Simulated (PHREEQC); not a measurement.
Consider water at 25 °C with 13 mmol/kgw (NH4)2SiF6. Closed to the air; pH follows from the charge balance.

Computed with PHREEQC (ion-association model, wateq4f.dat).

### Question
Give the saturation index SI = log(IAP/K) of Chalcedony (SiO2), SiO2(a) (SiO2), Quartz (SiO2), before anything precipitates. Which could form?

### Answer
Chalcedony +0.37; SiO2(a) -0.47; Quartz +0.80. Supersaturated: Chalcedony, Quartz. (pH 3.16.)

SiF6-2 is the database's only silicon fluoride.

A positive SI says that a solid can form, not how fast.
